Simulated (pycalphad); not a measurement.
CALPHAD calculation (pycalphad, COST 507 light-alloy database (1999)), 1 atm. The database dates from 1999; later assessments differ in places, in temperatures and in the compounds included. Amounts are mole fractions of atoms. Kinetics are ignored, which matters at the lower temperatures.

Task: Give the equilibrium state of Mg-2Si-3.8Cu (at.%) at 137 °C.

Result: 
```
T = 410.00 K, P = 101325 Pa, N = 1 mol of atoms
G = -16057 J/mol, H = 447 J/mol, S = 40.26 J/(mol K)  (SER reference)
chemical potentials (J/mol): Mg -13871, Si -69927, Cu -41913
phase             fraction      x(Mg)      x(Si)      x(Cu)
HCP_A3              0.8260     1.0000    6.4e-13   4.51e-07
CUMG2               0.1140     0.6667       none     0.3333
MG2SI               0.0600     0.6667     0.3333       none
```

Task: Give the equilibrium state of Mg-2Si-3.8Cu (at.%) at 577 °C.

Result: 
```
T = 850.00 K, P = 101325 Pa, N = 1 mol of atoms
G = -39094 J/mol, H = 17711 J/mol, S = 66.83 J/(mol K)  (SER reference)
chemical potentials (J/mol): Mg -36787, Si -80064, Cu -74712
phase             fraction      x(Mg)      x(Si)      x(Cu)
LIQUID              0.5036     0.9077     0.0171     0.0752
HCP_A3              0.4623     0.9997   9.68e-06   0.000253
MG2SI               0.0341     0.6667     0.3333       none
```

Database names, with the compositions (at.%) that they take in these runs: MG2SI: Mg 67 Si 33; CUMG2: Mg 67 Cu 33. HCP_A3 is hcp. An entry "none" or "no" means that the model of the phase leaves that element out.
